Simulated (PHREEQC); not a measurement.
A solution holds 0.0023 mol H3AsO4, 0.11 mol NaHCO3 and 0.0033 mol NaCl per kg of water, at 25 °C. Closed to the air; pH follows from the charge balance.

The numbers come from PHREEQC with the ion-association model, wateq4f.dat.

Q: The ionic strength comes out as 0.112 mol/kgw. What activity coefficients do HAsO4-2, H2AsO4-, Cl-, Na+, CO3-2 get?

A: HAsO4-2 0.36, H2AsO4- 0.77, Cl- 0.76, Na+ 0.78, CO3-2 0.37.

No solid was allowed to form. Complexes and solids missing from the database can't appear.
